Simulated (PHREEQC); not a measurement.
Part of a PHREEQC output (ion-association model, wateq4f.dat) (species under 1e-09 mol/kgw left out):

```
Initial solution 1.

-----------------------------Solution composition------------------------------

	Elements           Molality       Moles

	B                 7.200e-04   7.200e-04
	N(-3)             2.400e-01   2.400e-01
	Si                8.200e-08   8.200e-08

----------------------------Description of solution----------------------------

                                       pH  =  11.400      Charge balance
                                       pe  =   4.000
                        Activity of water  =   0.996
                 Ionic strength (mol/kgw)  =   2.510e-03
                       Mass of water (kg)  =   1.000e+00
                 Total alkalinity (eq/kg)  =   2.400e-01
                       Temperature (°C)  =  20.00
                  Electrical balance (eq)  =   4.079e-13
 Percent error, 100*(Cat-|An|)/(Cat+|An|)  =   0.00
                               Iterations  =   9
                                  Total H  = 1.117382e+02
                                  Total O  = 5.551017e+01

----------------------------Distribution of species----------------------------

                                               Log       Log       Log    mole V
   Species          Molality    Activity  Molality  Activity     Gamma  cm³/mol

   OH-             1.795e-03   1.699e-03    -2.746    -2.770    -0.024     (0)
   H2O             5.551e+01   9.959e-01     1.744    -0.002     0.000     18.05
B             7.200e-04
   H2BO3-          7.149e-04   6.759e-04    -3.146    -3.170    -0.024     (0)
   H3BO3           5.127e-06   5.130e-06    -5.290    -5.290     0.000     (0)
N(-3)         2.400e-01
   NH3             2.375e-01   2.375e-01    -0.624    -0.624     0.000     (0)
   NH4+            2.510e-03   2.376e-03    -2.600    -2.624    -0.024     (0)
Si            8.200e-08
   H3SiO4-         7.848e-08   7.430e-08    -7.105    -7.129    -0.024     (0)
   H4SiO4          2.399e-09   2.400e-09    -8.620    -8.620     0.000     (0)
   H2SiO4-2        1.125e-09   9.078e-10    -8.949    -9.042    -0.093     (0)

------------------------------Saturation indices-------------------------------

  Phase               SI** log IAP   log K(293 K,   1 atm)

  Chalcedony       -5.01     -8.62   -3.61  SiO2
  Cristobalite     -4.96     -8.62   -3.66  SiO2
  H2(g)           -30.80    -33.93   -3.13  H2
  H2O(g)           -1.64     -0.00    1.64  H2O
  NH3(g)           -2.50     -0.62    1.87  NH3
  O2(g)           -23.31    -26.17   -2.85  O2
  Quartz           -4.56     -8.62   -4.06  SiO2
  Silicagel        -5.54     -8.62   -3.07  SiO2
  SiO2(a)          -5.86     -8.62   -2.75  SiO2

**For a gas, SI = log10(fugacity). Fugacity = pressure * phi / 1 atm.
  For ideal gases, phi = 1.
```

**Question.** What share of the N does its main species hold, and what mean charge does dissolved N carry?

**Answer.** NH3 holds 99 % of the N; over all its species the charge per N is 0.01.

No solid was allowed to form. Complexes and solids missing from the database can't appear. Rows of some solids may be left out of the saturation table. The pe isn't typed and stays at its default of 4, so the indices of metals, sulfur and redox gases mean little.
